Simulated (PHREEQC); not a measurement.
**Spent oxide etchant**

Consider water at 25 °C with 0.029 mol NH4HF2, 0.072 mol H2SiF6, 0.00011 mol H3BO3 and 6.2e-05 mol H2SO4 per kg of water. It is in equilibrium with CO2 at log p = -2 (atm). Otherwise closed; pH follows from the charge balance.

Model: ion-association model, wateq4f.dat, run in PHREEQC.

Each row changes one thing in this solution. This is a speciation only: nothing precipitates in the calculation.

| case | pH | ionic strength (mol/kgw) | HF (mol/kgw) | H2F2 (mol/kgw) | F- (mol/kgw) | HF2- (mol/kgw) | SI of Quartz (SiO2) |
|---|---|---|---|---|---|---|---|
| as made | 1.04 | 0.217 | 0.0455 | 0.00568 | 0.000495 | 9.10e-5 | -2.98 |
| temperature from 25 to 35 °C | 1.04 | 0.217 | 0.0481 | 0.00440 | 0.000440 | 9.13e-5 | -2.42 |
| 0.025 mol/kgw H3PO4 added | 1.03 | 0.219 | 0.0455 | 0.00568 | 0.000487 | 8.94e-5 | -2.97 |
| diluted 5-fold with water | 1.70 | 0.0437 | 0.0106 | 0.000293 | 0.000430 | 1.76e-5 | -0.86 |
| H2SO4 from 6.2e-05 to 1.24e-05 mol/kgw | 1.04 | 0.217 | 0.0455 | 0.00568 | 0.000496 | 9.10e-5 | -2.98 |
| H3BO3 from 0.00011 to 0.000121 mol/kgw | 1.04 | 0.217 | 0.0455 | 0.00567 | 0.000495 | 9.08e-5 | -2.98 |
| H3BO3 from 0.00011 to 5.5e-05 mol/kgw | 1.04 | 0.217 | 0.0457 | 0.00571 | 0.000497 | 9.16e-5 | -2.99 |

Complexes and solids missing from the database can't appear. H3PO4, which wateq4f.dat lacks, is added to it with the constant of phreeqc.dat. SiF6-2 is the database's only silicon fluoride. Real BF4- forms and hydrolyses slowly; the run takes it at equilibrium.
